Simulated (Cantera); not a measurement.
What does this Cantera script print?

```python
import numpy as np
import cantera as ct

gas_names = """
    O2 H2O
""".split()
cond_names = """
    Fe(a) FeO(s) Fe(OH)2(s) Fe(OH)3(s) Fe2O3(s) Fe3O4(s)
""".split()


# ... load() reads the species with a 1 bar reference pressure and builds the phases ...
species = {s.name: s for s in load("nasa_gas.yaml", gas_names) + load("nasa_condensed.yaml", cond_names)}
T = 600
g = {n: (s.thermo.h(T) - T * s.thermo.s(T)) / (ct.gas_constant * T * np.log(10)) for n, s in species.items()}
valid = cond_names  # the entries whose range holds T


def stable(la, lb):
    # potentials (over RT ln 10) of the two non-metals from log10 p(O2) and log10 p(H2O) in bar
    mu = {}
    mu["O"] = (g["O2"] + la) / 2
    mu["H"] = (g["H2O"] + lb - 1 * mu["O"]) / 2
    cost = {}
    for n in valid:
        c = species[n].composition
        cost[n] = (g[n] - sum(c.get(e, 0) * m for e, m in mu.items())) / c["Fe"]
    return min(cost, key=cost.get)


results = []
for lb in [0, -3.7, -7.5, -11.2, -14.9, -18.6, -22.4, -26.1, -29.8, -33.5, -37.3, -41]:
    row = [stable(la, lb) for la in [-33, -31.6, -30.1, -28.7, -27.3, -25.8, -24.4, -23, -21.5, -20.1, -18.7, -17.2, -15.8, -14.3, -12.9, -11.5, -10, -8.6, -7.2, -5.7, -4.3, -2.9, -1.4, 0]]
    results.append(row)
    print(f"{lb:6.1f}  " + " ".join(f"{valid.index(n):x}" for n in row))
print("key: " + ", ".join(f"{i:x} {n}" for i, n in enumerate(valid)))
```

Output:

```
   0.0  5 5 5 5 4 4 4 4 4 4 4 4 4 4 4 4 4 4 4 4 4 4 4 4
  -3.7  5 5 5 5 4 4 4 4 4 4 4 4 4 4 4 4 4 4 4 4 4 4 4 4
  -7.5  5 5 5 5 4 4 4 4 4 4 4 4 4 4 4 4 4 4 4 4 4 4 4 4
 -11.2  5 5 5 5 4 4 4 4 4 4 4 4 4 4 4 4 4 4 4 4 4 4 4 4
 -14.9  5 5 5 5 4 4 4 4 4 4 4 4 4 4 4 4 4 4 4 4 4 4 4 4
 -18.6  5 5 5 5 4 4 4 4 4 4 4 4 4 4 4 4 4 4 4 4 4 4 4 4
 -22.4  5 5 5 5 4 4 4 4 4 4 4 4 4 4 4 4 4 4 4 4 4 4 4 4
 -26.1  5 5 5 5 4 4 4 4 4 4 4 4 4 4 4 4 4 4 4 4 4 4 4 4
 -29.8  5 5 5 5 4 4 4 4 4 4 4 4 4 4 4 4 4 4 4 4 4 4 4 4
 -33.5  5 5 5 5 4 4 4 4 4 4 4 4 4 4 4 4 4 4 4 4 4 4 4 4
 -37.3  5 5 5 5 4 4 4 4 4 4 4 4 4 4 4 4 4 4 4 4 4 4 4 4
 -41.0  5 5 5 5 4 4 4 4 4 4 4 4 4 4 4 4 4 4 4 4 4 4 4 4
key: 0 Fe(a), 1 FeO(s), 2 Fe(OH)2(s), 3 Fe(OH)3(s), 4 Fe2O3(s), 5 Fe3O4(s)
```

Standard-state values (1 bar) from the NASA 1993 polynomials, evaluated with Cantera. FeO: taken at fixed stoichiometry.
